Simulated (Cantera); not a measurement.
An isothermal, constant-pressure homogeneous reactor starts with 1.28 % C₂H₆, 0.177 % O₂, 98.5 % N₂, equivalence ratio 25, at 1200 K and 1.20 bar.

Model: GRI-Mech 3.0 (53 species, 325 reactions), integrated in Cantera. GRI-Mech 3.0 stops at C3 and has no aromatics, soot or wall deposition, so with more carbon than oxygen in the feed, carbon stays in small species such as C2H2 where larger ones or solid carbon would form.

One state of this run: x C₂H₆ = 2.27e-5; x O₂ = 8.29e-6; x CH₃ = 5.60e-7; x NO = 1.66e-10; x H₂O = 0.00105; x NO₂ = <1e-12. x: mole fraction; the columns are a selection and need not sum to one.

**Question.** Which value of t (s) does it belong to?
A. 0.000111
B. 0.000412
C. 0.0775
D. 0.287

**Answer.** D, 0.287
